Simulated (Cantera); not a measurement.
A Cantera script and what it prints.

```python
import numpy as np
import cantera as ct

gas_names = """
    O2 CrO3 AL2O H2 H2O NbO2
""".split()
cond_names = """
    Cr(cr) Cr(L) AL(cr) AL(L) Ti(a) Ti(b) Ti(L) Ti4O7(s) Ti4O7(L) Mg(cr) Mg(L) MgO(s) MgO(L) Hg(cr)
    Hg(L) HgO(s) Nb(cr) Nb(L)
""".split()


# ... load() reads the species with a 1 bar reference pressure and builds the phases ...
species = {s.name: s for s in load("nasa_gas.yaml", gas_names) + load("nasa_condensed.yaml", cond_names)}
# Each term lists the table entries of one substance; the one whose range holds T is used.
reactions = {
    '0.6667 Cr + O2(g) = 0.6667 CrO3(g)':
        [(-0.6666666666666666, ['Cr(cr)', 'Cr(L)']), (-1, ['O2']), (0.6666666666666666, ['CrO3'])],
    '4 Al + O2(g) = 2 Al2O(g)':
        [(-4, ['AL(cr)', 'AL(L)']), (-1, ['O2']), (2, ['AL2O'])],
    '1.143 Ti + O2(g) = 0.2857 Ti4O7':
        [(-1.1428571428571428, ['Ti(a)', 'Ti(b)', 'Ti(L)']), (-1, ['O2']), (0.2857142857142857, ['Ti4O7(s)', 'Ti4O7(L)'])],
    '2 Mg + O2(g) = 2 MgO':
        [(-2, ['Mg(cr)', 'Mg(L)']), (-1, ['O2']), (2, ['MgO(s)', 'MgO(L)'])],
    '2 Hg + O2(g) = 2 HgO':
        [(-2, ['Hg(cr)', 'Hg(L)']), (-1, ['O2']), (2, ['HgO(s)'])],
    '2 H2(g) + O2(g) = 2 H2O(g)':
        [(-2, ['H2']), (-1, ['O2']), (2, ['H2O'])],
    'Nb + O2(g) = NbO2(g)':
        [(-1, ['Nb(cr)', 'Nb(L)']), (-1, ['O2']), (1, ['NbO2'])],
}


def pick(names, T):
    return next(species[n] for n in names if species[n].thermo.min_temp <= T <= species[n].thermo.max_temp)


results = []
for label, terms in reactions.items():
    print(label)
    print("     T/K   dH/kJ  dS/(J/K)   dG/kJ   log10 K")
    for T in [300, 423, 473, 523, 573, 623, 673]:
        used = [(nu, pick(names, T)) for nu, names in terms]
        dH = sum(nu * s.thermo.h(T) for nu, s in used) / 1e6
        dS = sum(nu * s.thermo.s(T) for nu, s in used) / 1e3
        dG = dH - T * dS / 1e3
        logK = -dG * 1e6 / (ct.gas_constant * T * np.log(10))
        results.append((label, T, dH, dS, dG, logK, [s.name for _, s in used]))
        print(f"{T:8g} {dH:8.1f} {dS:8.1f} {dG:8.1f} {logK:8.2f}")
```

Output:

```
0.6667 Cr + O2(g) = 0.6667 CrO3(g)
     T/K   dH/kJ  dS/(J/K)   dG/kJ   log10 K
     300   -195.3    -43.5   -182.2    31.73
     423   -195.9    -45.4   -176.7    21.82
     473   -196.1    -45.8   -174.5    19.27
     523   -196.3    -46.1   -172.2    17.19
     573   -196.4    -46.3   -169.8    15.48
     623   -196.5    -46.5   -167.5    14.05
     673   -196.6    -46.7   -165.2    12.82
4 Al + O2(g) = 2 Al2O(g)
     T/K   dH/kJ  dS/(J/K)   dG/kJ   log10 K
     300   -290.4    186.2   -346.3    60.29
     423   -293.2    178.3   -368.7    45.52
     473   -294.4    175.6   -377.5    41.69
     523   -295.7    173.1   -386.2    38.57
     573   -297.0    170.8   -394.8    35.99
     623   -298.3    168.5   -403.3    33.81
     673   -299.8    166.2   -411.7    31.95
1.143 Ti + O2(g) = 0.2857 Ti4O7
     T/K   dH/kJ  dS/(J/K)   dG/kJ   log10 K
     300   -972.7   -183.5   -917.7   159.78
     423   -972.0   -181.6   -895.2   110.55
     473   -971.5   -180.4   -886.2    97.86
     523   -971.0   -179.3   -877.2    87.61
     573   -970.3   -178.2   -868.3    79.15
     623   -969.7   -177.1   -859.4    72.05
     673   -969.0   -176.1   -850.5    66.01
2 Mg + O2(g) = 2 MgO
     T/K   dH/kJ  dS/(J/K)   dG/kJ   log10 K
     300  -1202.5   -216.4  -1137.6   198.07
     423  -1202.5   -216.4  -1111.0   137.18
     473  -1202.3   -216.0  -1100.1   121.49
     523  -1202.0   -215.4  -1089.4   108.80
     573  -1201.7   -214.8  -1078.6    98.32
     623  -1201.4   -214.3  -1067.9    89.53
     673  -1201.1   -213.8  -1057.2    82.05
2 Hg + O2(g) = 2 HgO
     T/K   dH/kJ  dS/(J/K)   dG/kJ   log10 K
     300   -181.6   -216.6   -116.6    20.30
     423   -180.5   -213.8    -90.1    11.12
     473   -179.8   -212.2    -79.4     8.77
     523   -178.9   -210.4    -68.9     6.88
     573   -177.9   -208.6    -58.4     5.32
     623   -176.8   -206.8    -48.0     4.02
     673   -175.6   -204.9    -37.7     2.93
2 H2(g) + O2(g) = 2 H2O(g)
     T/K   dH/kJ  dS/(J/K)   dG/kJ   log10 K
     300   -483.7    -89.0   -457.0    79.57
     423   -486.2    -95.9   -445.6    55.02
     473   -487.2    -98.1   -440.7    48.67
     523   -488.1   -100.0   -435.8    43.52
     573   -489.0   -101.7   -430.7    39.27
     623   -489.9   -103.2   -425.6    35.69
     673   -490.8   -104.6   -420.4    32.63
Nb + O2(g) = NbO2(g)
     T/K   dH/kJ  dS/(J/K)   dG/kJ   log10 K
     300   -200.0     31.2   -209.4    36.46
     423   -201.1     28.2   -213.0    26.31
     473   -201.5     27.4   -214.4    23.68
     523   -201.8     26.7   -215.8    21.55
     573   -202.1     26.1   -217.1    19.79
     623   -202.4     25.6   -218.4    18.31
     673   -202.7     25.1   -219.6    17.05
```

Source: NASA polynomial tables (part measured, part estimated), evaluated in Cantera. Condensed species are held in their standard states even where they would react or evaporate.
